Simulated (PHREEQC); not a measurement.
Synthetic water in mg/kgw, 85 °C, pH 6.68:

```csv
constituent,mg/kgw
Na,1750
K,354
Ca,98.1
Mg,144
Cl,2590
S(6) as SO4,1360
Alkalinity as HCO3,3.51
Sr,241
```

Valence states are taken as typed.

Equilibrium calculation in PHREEQC: Pitzer model, pitzer.dat.

**Question.** The ionic strength comes out as 0.130 mol/kgw. What activity coefficients do MgOH+, K+, Cl-, Sr+2, HCO3- get?

**Answer.** MgOH+ 0.80, K+ 0.73, Cl- 0.73, Sr+2 0.24, HCO3- 0.74. Single-ion values are on the MacInnes scale.

No solid was allowed to form. Examples of supersaturated solids here: Celestite. Others may be too. Constants without temperature data keep their 25 °C values here.
